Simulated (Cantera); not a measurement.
**Reactions in the system N-Nb-O**

Source: NASA polynomial tables (part measured, part estimated), evaluated in Cantera. Values are per mole of reaction as written; species without (g) are pure solids or liquids, kept so even where they would boil at 1 bar. NbO: taken at fixed stoichiometry.

2 NbO + 3 NO(g) = 3 N(g) + Nb2O5

```tsv
T (K)	ΔH° (kJ)	ΔS° (J/K)	ΔG° (kJ)	log10 K	condensed phases
523	90.6	-110.9	148.6	-14.84	NbO(s), Nb2O5(s)
673	95.8	-102.1	164.5	-12.77	NbO(s), Nb2O5(s)
823	101.1	-95.0	179.3	-11.38	NbO(s), Nb2O5(s)
973	106.3	-89.2	193.1	-10.36	NbO(s), Nb2O5(s)
1123	111.1	-84.6	206.1	-9.59	NbO(s), Nb2O5(s)
1273	115.6	-80.8	218.5	-8.97	NbO(s), Nb2O5(s)
1423	119.8	-77.7	230.4	-8.46	NbO(s), Nb2O5(s)
1573	123.5	-75.2	241.8	-8.03	NbO(s), Nb2O5(s)
1723	126.7	-73.3	253.0	-7.67	NbO(s), Nb2O5(s)
1873	239.0	-10.4	258.6	-7.21	NbO(s), Nb2O5(l)
```
